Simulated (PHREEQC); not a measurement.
PHREEQC input (Pitzer model, pitzer.dat):

```
SOLUTION 1
  temp 25
  units mol/kgw
  pH 7 charge
  B 0.21
  S(6) 0.0063
  Mg 0.0063
  Cl 0.57
  K 0.57
END
USE solution 1
INCREMENTAL_REACTIONS false
REACTION 1
  H2O -1
  0 9.886 18.011 24.689 30.178 34.689 38.397 41.444
  43.949 46.007 47.699 49.089 50.232 51.172 51.944 52.578
  53.1 53.528 53.88 54.17 54.408 54.603 54.764 54.896
  55.005 55.094 55.168 55.228 moles
EQUILIBRIUM_PHASES 1
  Arcanite 0 0
  Bischofite 0 0
  Brucite 0 0
  Carnallite 0 0
  Epsomite 0 0
  Hexahydrite 0 0
  Kainite 0 0
  Kieserite 0 0
  Leonite 0 0
  Misenite 0 0
  Schoenite 0 0
  Sylvite 0 0
  Boric_acid,s 0 0
  KB5O8:4H2O 0 0
  K2B4O7:4H2O 0 0
  MgCl2_4H2O 0 0
SELECTED_OUTPUT 1
  -reset false
  -pH true
  -pe true
  -ionic_strength true
  -water true
  -activities H2O
  -totals B Cl K Mg S
  -molalities H+ K+ Mg+2 Cl- SO4-2 B(OH)3 OH- HSO4- B(OH)4- B3O3(OH)4-
    B4O5(OH)4-2 MgB(OH)4+ MgOH+
  -equilibrium_phases Arcanite Bischofite Brucite Carnallite Epsomite Hexahydrite Kainite Kieserite Leonite Misenite
    Schoenite Sylvite Boric_acid,s KB5O8:4H2O K2B4O7:4H2O MgCl2_4H2O
PRINT
  -reset false
END
```

Selected output (columns that matter, 12 of 28 rows; water left (kg) added in front):

```
water left (kg)	pH	mu	B	Cl	K	Mg	S	m_H+	m_K+	m_Mg+2	la_H2O	Arcanite	Sylvite	Boric_acid,s
1	4.6372	0.59523	0.21	0.57	0.57	0.0063	0.0063	2.9051e-05	0.57	0.0062997	-0.0096281	0	0	0
0.675514	4.3915	0.88115	0.31087	0.8438	0.8438	0.0093262	0.0093262	4.8451e-05	0.8438	0.0093259	-0.014173	0	0	0
0.375044	3.9699	1.5871	0.55993	1.5198	1.5198	0.016798	0.016798	0.00010789	1.5198	0.016798	-0.025414	0	0	0
0.253346	3.6597	2.3495	0.82891	2.2499	2.2499	0.024867	0.024867	0.00017968	2.2499	0.024867	-0.037707	0	0	0
0.140656	3.2205	4.2318	1.3876	4.0524	4.0524	0.04479	0.04479	0.00030044	4.0524	0.04479	-0.068672	0	0	0.014831
0.0950212	3.147	5.3606	1.5357	5.0953	5.0953	0.066301	0.066301	0.00027278	5.0953	0.066301	-0.087053	0	0.085836	0.064074
0.0527551	3.194	5.5538	1.5302	5.0762	5.0762	0.11942	0.11942	0.00022985	5.0762	0.11942	-0.087872	0	0.30221	0.12928
0.0356397	3.2305	5.7613	1.524	5.0544	5.0544	0.17677	0.17677	0.00019734	5.0544	0.17677	-0.08875	0	0.38986	0.15569
0.0197852	3.2293	6.0031	1.4308	5.0717	4.8437	0.31842	0.20441	0.00018276	4.8437	0.31842	-0.090181	0.0022557	0.46965	0.18169
0.0133714	3.2199	6.2479	1.3321	5.0982	4.6084	0.47115	0.22627	0.00017213	4.6084	0.47115	-0.091837	0.0032745	0.50183	0.19219
0.00742599	3.1922	6.8989	1.1254	5.1661	4.0591	0.84837	0.29487	0.00014731	4.0591	0.84836	-0.09686	0.0041103	0.53164	0.20164
0.0050118	3.1555	7.694	0.95266	5.2366	3.5229	1.257	0.40021	0.0001228	3.5229	1.257	-0.10398	0.0042942	0.54376	0.20523
```
